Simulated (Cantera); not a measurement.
A Cantera script and what it prints.

```python
import numpy as np
import cantera as ct

gas_names = """
    C CCL CCLF3 CCL2 CCL2F2 CCL3 CCL3F CCL4 CF CF2 CF3 CF4 CH CHCL CHCLF2 CHCL2F CHCL3 CHF3 CH2 CH2CLF
    CH2CL2 CH2F2 CH3 CH3CL CH3F CH4 C2 C2CL2 C2CL4 C2CL6 C2F2 C2F4 C2H C2HCL C2HF C2H2,acetylene
    C2H2,vinylidene C2H3,vinyl C2H4 C2H5 C2H6 C3 C3H3,propargyl C3H4,allene C3H4,propyne C3H4,cyclo-
    C3H5,allyl C3H6,propylene C3H6,cyclo- C3H7,n-propyl C3H7,i-propyl C3H8 C4 C4H2 C4H4,1,3-cyclo-
    C4H6,butadiene C4H6,2-butyne C4H6,cyclo- C4H8,1-butene C4H8,cis2-buten C4H8,tr2-butene
    C4H8,isobutene C4H8,cyclo- C4H9,n-butyl C4H9,i-butyl C4H9,s-butyl C4H9,t-butyl C4H10,isobutane
    C4H10,n-butane C5 C5H6,1,3cyclo- C5H8,cyclo- C5H10,1-pentene C5H10,cyclo- C5H11,pentyl
    C5H11,t-pentyl C5H12,n-pentane C5H12,i-pentane CH3C(CH3)2CH3 C6H2 C6H5,phenyl C6H6 C6H10,cyclo-
    C6H12,1-hexene C6H12,cyclo- C6H13,n-hexyl C7H7,benzyl C7H8 C7H14,1-heptene C7H15,n-heptyl
    C7H16,n-heptane C8H8,styrene C8H10,ethylbenz C8H16,1-octene C8H17,n-octyl C8H18,isooctane
    C8H18,n-octane C9H19,n-nonyl C10H8,naphthale C10H21,n-decyl C12H9,o-bipheny C12H10,bipheny CL CLF
    CLF3 CL2 F F2 H HCL HF H2 H2F2 H3F3 H4F4 H5F5 H6F6 H7F7
""".split()
cond_names = """
    C(gr) C6H6(L) C7H8(L) C8H18(L),n-octa
""".split()


def load(file, names, dense=False):
    # The tables refer to 1 bar. Condensed volumes are neglected.
    table = {s.name: s for s in ct.Species.list_from_file(file)}
    out = []
    for n in names:
        d = dict(table[n].input_data)
        d["thermo"] = dict(d["thermo"], **{"reference-pressure": 1e5})
        if dense:
            d["equation-of-state"] = {"model": "constant-volume", "density": "1e6 g/cm^3"}
        out.append(ct.Species.from_dict(d))
    return out


gas = ct.Solution(thermo="ideal-gas", species=load("nasa_gas.yaml", gas_names))
cond = {s.name: ct.Solution(thermo="fixed-stoichiometry", species=[s], name=s.name)
        for s in load("nasa_condensed.yaml", cond_names, dense=True)}
atoms = {
    'CCl4': {'C': 1, 'CL': 4},
    'F2': {'F': 2},
    'H2': {'H': 2},
}
top_T = {'C(gr)': 4500}  # K; cautious upper limits of use, not melting points


def equilibrate(T, P, feed):
    n = {}
    for name, mol in feed.items():
        for a, k in atoms[name].items():
            n[a] = n.get(a, 0.0) + k * mol
    gas.TPX = T, P, n
    mass = sum(n.values()) * gas.mean_molecular_weight
    gas.equilibrate("TP")
    valid = [c for c in cond.values() if c.min_temp <= T <= top_T.get(c.name, c.max_temp)]
    mix = ct.Mixture([(gas, mass / gas.mean_molecular_weight)] + [(c, 0.0) for c in valid])
    mix.T, mix.P = T, P
    mix.equilibrate("TP", solver="vcs", rtol=1e-11, max_steps=5000)
    return mix


results = []
feed = {'CCl4': 1, 'F2': 2.6, 'H2': 0.17}  # mol
T = 3573  # K
P = 1000  # Pa
mix = equilibrate(T, P, feed)
results.append((T, P, feed, dict(zip(mix.species_names, mix.species_moles))))
x = sorted(zip(gas.X, gas.species_names), reverse=True)
print(f"T = {T:g} K  P = {P:g} Pa  gas = {mix.phase_moles(0):.4g} mol")
print("   x: " + "  ".join(f"{s} {v:.3e}" for v, s in x if v > 0.0001))
print("   condensed (mol): " + ("  ".join(f"{mix.phase(i).name} {mix.phase_moles(i):.4g}"
      for i in range(1, mix.n_phases) if mix.phase_moles(i) > 1e-12) or "none"))
```

It prints:

```
T = 3573 K  P = 1000 Pa  gas = 10.05 mol
   x: F 4.876e-01  CL 3.978e-01  C 5.193e-02  H 1.995e-02  CF 1.602e-02  HF 1.360e-02  C2 6.512e-03  C3 6.092e-03  HCL 2.488e-04  CF2 1.405e-04
   condensed (mol): none
```

Equilibrium computed with Cantera from the NASA thermochemical tables; the gas is ideal and each condensed phase is pure. The tables' values for CCl are old estimates; treat these amounts as uncertain.
